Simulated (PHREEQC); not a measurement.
0.23 mol of Pyrite (FeS2) reacts with 1 kg of water holding 2.7 mmol/kgw Na2CO3 at 25 °C by the database's rate law, with log area -0.1 (m² per mol), exponents 0.67, 0.5 (O2) and -0.11 (H+). O2 is buffered at 0.21 atm. CO2 from the air is kept out. Precipitation was switched off in this run.

The numbers come from PHREEQC with the ion-association model, phreeqc.dat.

| time (s) | pH | dissolved Fe (mol/kgw) | dissolved S (mol/kgw) |
|---|---|---|---|
| 4000 | 10.73 | 1.16e-6 | 2.32e-6 |
| 6340 | 10.73 | 1.84e-6 | 3.67e-6 |
| 10000 | 10.73 | 2.89e-6 | 5.79e-6 |
| 15900 | 10.72 | 4.60e-6 | 9.20e-6 |
| 25200 | 10.72 | 7.29e-6 | 1.46e-5 |
| 40000 | 10.71 | 1.16e-5 | 2.31e-5 |
| 63400 | 10.70 | 1.83e-5 | 3.66e-5 |
| 100000 | 10.67 | 2.87e-5 | 5.75e-5 |
| 159000 | 10.64 | 4.55e-5 | 9.10e-5 |
| 252000 | 10.58 | 7.16e-5 | 0.000143 |
| 400000 | 10.49 | 0.000112 | 0.000225 |
| 634000 | 10.34 | 0.000175 | 0.000350 |
| 1000000 | 10.11 | 0.000268 | 0.000536 |
| 1590000 | 9.71 | 0.000407 | 0.000815 |
| 2520000 | 8.79 | 0.000595 | 0.00119 |
| 4000000 | 7.26 | 0.000803 | 0.00161 |

Along this series the solution becomes supersaturated in solids that the run did not let form, among them Fe(OH)3(a). Complexes and solids missing from the database can't appear.
